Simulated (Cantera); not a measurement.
Input (Python, Cantera) and output of one run.

```python
import numpy as np
import cantera as ct

gas_names = [...]  # 93 gases of nasa_gas.yaml made of C, H, N, Ti
cond_names = """
    C(gr) C6H6(L) C7H8(L) C8H18(L),n-octa Ti(a) Ti(b) Ti(L) TiC(s) TiC(L) TiN(s) TiN(L)
""".split()


# ... load() reads the species with a 1 bar reference pressure and builds the phases ...
atoms = {
    'TiN': {'Ti': 1, 'N': 1},
    'H2': {'H': 2},
    'C': {'C': 1},
}
top_T = {'C(gr)': 4500}  # K; cautious upper limits of use, not melting points


# ... equilibrate(T, P, feed) seeds the gas with the atoms and calls Mixture.equilibrate('TP', solver="vcs", rtol=1e-11, max_steps=5000) ...
results = []
feed = {'TiN': 1, 'H2': 0.31, 'C': 0.026}  # mol
T = 1623.15  # K
for P in [1, 5.6, 32, 180, 1000, 5600, 32000, 180000, 1000000]:
    mix = equilibrate(T, P, feed)
    results.append((T, P, feed, dict(zip(mix.species_names, mix.species_moles))))

top = {s: max(r[3][s] / sum(r[3][g] for g in gas_names) for r in results) for s in gas_names}
cols = sorted((s for s in top if top[s] > 0.001), key=lambda s: -top[s])[:8]
seen = [c for c in cond_names if any(r[3].get(c, 0) > 1e-12 for r in results)]
print("log10 of partial pressures in bar; condensed amounts in mol")
print(f"{'P/Pa':>10s}" + "".join(f"{s[:9]:>10s}" for s in cols + seen))
for T, P, feed, n in results:
    ng = sum(n[g] for g in gas_names)
    print(f"{P:10.4g}" + "".join(f"{np.log10(max(n[s] / ng * P / 1e5, 1e-99)):10.3f}" for s in cols)
          + "".join(f"{n.get(c, 0):10.4g}" for c in seen))
```

Output:

```
log10 of partial pressures in bar; condensed amounts in mol
      P/Pa        H2        N2         H       CH4     C(gr)    TiC(s)    TiN(s)
         1    -5.027    -6.400    -6.673   -15.425         0     0.026     0.974
       5.6    -4.274    -5.649    -6.297   -13.543         0     0.026     0.974
        32    -3.514    -4.891    -5.917   -11.645         0     0.026     0.974
       180    -2.763    -4.141    -5.541    -9.768         0   0.02599     0.974
      1000    -2.018    -3.396    -5.169    -7.905         0   0.02599     0.974
      5600    -1.270    -2.648    -4.795    -6.035         0   0.02596     0.974
   3.2e+04    -0.513    -1.894    -4.416    -4.143         0   0.02584    0.9742
   1.8e+05     0.242    -1.317    -4.039    -2.345    0.0079   0.01715    0.9828
     1e+06     0.992    -1.317    -3.664    -0.846   0.01851  0.003022     0.997
```

Cantera equilibrium calculation (NASA polynomials, part measured and part estimated; ideal gas, pure solids and liquids). Mutual solubility and eutectic melting of coexisting phases are not modelled. TiN, TiC: taken at fixed stoichiometry. Condensed phases not in the tables: solid solutions among these carbides, nitrides and lower oxides.
